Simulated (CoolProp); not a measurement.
A simple Rankine cycle with 1-butene: condensing at 309.15 K, boiler at 2 MPa, turbine inlet 419 K, turbine efficiency 0.65, pump efficiency 0.7, no recuperator. Each further row changes one setting.

Computed with CoolProp (reference Helmholtz-energy equation of state, Lemmon 2005). It is a short technical equation, of lower accuracy than the large ones.

| case | thermal efficiency (%) | net work (kJ/kg) | heat in (kJ/kg) | turbine exit temperature (K) | volume ratio over the turbine |
|---|---|---|---|---|---|
| as stated | 9.4 | ? | 514 | ? | 5.18 |
| turbine inlet 439 K | 9.3 | 52.3 | 560 | ? | ? |
| condensing temperature 301.15 K | 10.4 | 55.5 | 533 | 369.5 | 6.50 |
| boiler pressure 1.4 MPa | 7.6 | 40.3 | ? | 387.2 | 3.47 |
| turbine efficiency 0.55 | 7.8 | 40.2 | 514 | 378.8 | 5.25 |

Task: Complete the blanks.

Result: 
- as stated, net work (kJ/kg): 48.2
- as stated, turbine exit temperature (K): 374.6
- turbine inlet 439 K, turbine exit temperature (K): 396.5
- turbine inlet 439 K, volume ratio over the turbine: 5.06
- boiler pressure 1.4 MPa, heat in (kJ/kg): 530
